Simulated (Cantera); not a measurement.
An adiabatic, constant-pressure homogeneous reactor starts with C₂H₄ : O₂ : N₂ = 1 : 2.31 : 7.38 (molar parts), equivalence ratio 1.3, at 1225 K and 1.01 bar.

Model: GRI-Mech 3.0 (53 species, 325 reactions), integrated in Cantera. GRI-Mech 3.0 was tuned for natural gas; its chemistry of ethylene as a main component is partial and can be far from experiment.

**Question.** Predict: time of steepest temperature rise; temperature at 1.00 s; equilibrium temperature; x(O₂) at 1.00 s; x(H) at 1.00 s.

**Answer.** 
```json
{
  "time_of_steepest_temperature_rise": "0.277 ms",
  "temperature at 1.00 s": "2830 K",
  "equilibrium_temperature": "2830 K",
  "x(O₂) at 1.00 s": "0.00782 (gas-phase equilibrium 0.00782)",
  "x(H) at 1.00 s": "0.0165 (gas-phase equilibrium 0.0165)"
}
```
